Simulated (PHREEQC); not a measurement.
PHREEQC input (ion-association model, wateq4f.dat):

```
SOLUTION_MASTER_SPECIES
  Tma  Tma+  0  Tma  74.145  # tetramethylammonium, taken as a free cation
SOLUTION_SPECIES
  Tma+ = Tma+
    -log_k 0
    -gamma 4.0 0
SOLUTION 1
  temp 10
  units mmol/kgw
  pH 7 charge
  Tma 20
END
```

Output (species under 1e-08 mol/kgw left out):

```
Initial solution 1.

-----------------------------Solution composition------------------------------

	Elements           Molality       Moles

	Tma               2.000e-02   2.000e-02

----------------------------Description of solution----------------------------

                                       pH  =  12.775      Charge balance
                                       pe  =   4.000
                        Activity of water  =   0.999
                 Ionic strength (mol/kgw)  =   2.000e-02
                       Mass of water (kg)  =   1.000e+00
                 Total alkalinity (eq/kg)  =   2.000e-02
                       Temperature (°C)  =  10.00
                  Electrical balance (eq)  =  -2.082e-17
 Percent error, 100*(Cat-|An|)/(Cat+|An|)  =  -0.00
                               Iterations  =   9
                                  Total H  = 1.110324e+02
                                  Total O  = 5.552622e+01

----------------------------Distribution of species----------------------------

                                               Log       Log       Log    mole V
   Species          Molality    Activity  Molality  Activity     Gamma  cm³/mol

   OH-             2.000e-02   1.739e-02    -1.699    -1.760    -0.061     (0)
   H2O             5.551e+01   9.993e-01     1.744    -0.000     0.000     18.02
Tma           2.000e-02
   Tma+            2.000e-02   1.744e-02    -1.699    -1.758    -0.059     (0)

------------------------------Saturation indices-------------------------------

  Phase               SI** log IAP   log K(283 K,   1 atm)

  H2(g)           -33.55    -36.63   -3.08  H2
  H2O(g)           -1.92     -0.00    1.92  H2O
  O2(g)           -21.45    -24.22   -2.77  O2

**For a gas, SI = log10(fugacity). Fugacity = pressure * phi / 1 atm.
  For ideal gases, phi = 1.
```

This is a speciation only: nothing precipitates in the calculation. (CH3)4N+ isn't in the database: it is added as a free cation with an ion size of 4 Å. At this temperature some constants are extrapolated from 25 °C, and those without enthalpy data are left unchanged. Rows of some solids may be left out of the saturation table. The pe isn't typed and stays at its default of 4, so the indices of metals, sulfur and redox gases mean little. Solids whose constants lack an enthalpy keep their 25 °C log K in the table.
